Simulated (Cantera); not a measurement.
Standard-state values (1 bar) from the NASA 1993 polynomials, evaluated with Cantera. Values are per mole of reaction as written; species without (g) are pure solids or liquids, kept so even where they would boil at 1 bar. VN, VO: taken at fixed stoichiometry.

5 N2(g) + V2O5 = 2 V + 5 N2O(g)

| T (K) | ΔH° (kJ) | ΔS° (J/K) | ΔG° (kJ) | log10 K | condensed phases |
|---|---|---|---|---|---|
| 1525 | 1874.6 | -31.8 | 1923.0 | -65.87 | V2O5(l), V(s) |
| 1675 | 1875.1 | -31.4 | 1927.7 | -60.12 | V2O5(l), V(s) |
| 1825 | 1876.3 | -30.7 | 1932.4 | -55.31 | V2O5(l), V(s) |
| 1975 | 1878.4 | -29.6 | 1936.9 | -51.23 | V2O5(l), V(s) |
| 2125 | [?] | [?] | [?] | [?] | V2O5(l), V(s) |
| 2275 | [?] | [?] | [?] | [?] | V2O5(l), V(l) |

### Question
Fill in the missing entries.

### Answer

- 2125, ΔH° (kJ): 1881.3
- 2125, ΔS° (J/K): -28.2
- 2125, ΔG° (kJ): 1941.3
- 2125, log10 K: -47.72
- 2275, ΔH° (kJ): 1931.0
- 2275, ΔS° (J/K): -5.6
- 2275, ΔG° (kJ): 1943.6
- 2275, log10 K: -44.63
